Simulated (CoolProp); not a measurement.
A single-stage vapour-compression cycle with the fluid: evaporating at 206.15 K (dew point), condensing at 241.15 K (bubble point), superheat 5 K, subcooling 8 K, compressor efficiency 0.6, no pressure losses. The same conditions are run with several fluids, on thermodynamics alone (safety and materials aside).

Model: reference Helmholtz-energy equation of state of each fluid (R1234yf: Lemmon 2022; chlorine: Thol 2021; carbonyl sulfide: Lemmon 2006; R22: Kamei 1995; ethane: Bücker 2006; C2F6 (R116): Lemmon 2006), in CoolProp.

```json
[
 {"fluid": "R1234yf", "cooling COP": "3.26", "pressure ratio": "6.67", "discharge temperature (K)": "279.8", "refrigerating effect (kJ/kg)": "(withheld)", "volumetric capacity (kJ/m³)": "153"},
 {"fluid": "chlorine", "cooling COP": "3.00", "pressure ratio": "6.10", "discharge temperature (K)": "407.5", "refrigerating effect (kJ/kg)": "282", "volumetric capacity (kJ/m³)": "(withheld)"},
 {"fluid": "carbonyl sulfide", "cooling COP": "(withheld)", "pressure ratio": "5.07", "discharge temperature (K)": "351.0", "refrigerating effect (kJ/kg)": "(withheld)", "volumetric capacity (kJ/m³)": "437"},
 {"fluid": "R22", "cooling COP": "3.17", "pressure ratio": "6.09", "discharge temperature (K)": "(withheld)", "refrigerating effect (kJ/kg)": "223", "volumetric capacity (kJ/m³)": "(withheld)"},
 {"fluid": "ethane", "cooling COP": "3.11", "pressure ratio": "3.52", "discharge temperature (K)": "297.1", "refrigerating effect (kJ/kg)": "395", "volumetric capacity (kJ/m³)": "(withheld)"},
 {"fluid": "C2F6 (R116)", "cooling COP": "3.08", "pressure ratio": "4.03", "discharge temperature (K)": "260.5", "refrigerating effect (kJ/kg)": "87.8", "volumetric capacity (kJ/m³)": "1300"}
]
```

Problem. What belongs in the gaps?

Solution. 
- R1234yf, refrigerating effect (kJ/kg): 172
- chlorine, volumetric capacity (kJ/m³): 207
- carbonyl sulfide, cooling COP: 3.12
- carbonyl sulfide, refrigerating effect (kJ/kg): 291
- R22, discharge temperature (K): 326.9
- R22, volumetric capacity (kJ/m³): 275
- ethane, volumetric capacity (kJ/m³): 2060
